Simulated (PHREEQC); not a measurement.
0.087 mol of Quartz (SiO2) reacts with 1 kg of water holding 0.0026 mol KCl at 40 °C by the database's rate law, with 19 m² per mol, salt factor 1. Oxygen alone is held at its pressure in air (log pO2 = -0.68). The system is closed to CO2. Solids allowed: Sylvite. Others were left out.

Base run: PHREEQC, ion-association model, phreeqc.dat. Each further column changes one thing. The table gives dissolved Si (mol/kgw).

| time (s) | base | surface area ten times larger | temperature from 40 to 55 °C |
|---|---|---|---|
| 800000 | 1.53e-7 | 1.52e-6 | 7.41e-7 |
| 1270000 | 2.42e-7 | 2.41e-6 | 1.18e-6 |
| 2010000 | 3.84e-7 | 3.80e-6 | 1.86e-6 |
| 5050000 | 9.62e-7 | 9.38e-6 | 4.64e-6 |
| 8000000 | 1.52e-6 | 1.46e-5 | 7.32e-6 |
| 1.27e7 | 2.41e-6 | 2.26e-5 | 1.15e-5 |
| 3.18e7 | 5.97e-6 | 5.11e-5 | 2.79e-5 |
| 5.05e7 | 9.38e-6 | 7.36e-5 | 4.29e-5 |
| 8.00e7 | 1.46e-5 | 0.000101 | 6.47e-5 |
| 1.27e8 | 2.26e-5 | 0.000129 | 9.50e-5 |
| 2.01e8 | 3.44e-5 | 0.000152 | 0.000134 |
| 5.05e8 | 7.36e-5 | 0.000169 | 0.000219 |
| 8.00e8 | 0.000101 | 0.000170 | 0.000248 |

At this temperature some constants are extrapolated from 25 °C, and those without enthalpy data are left unchanged.
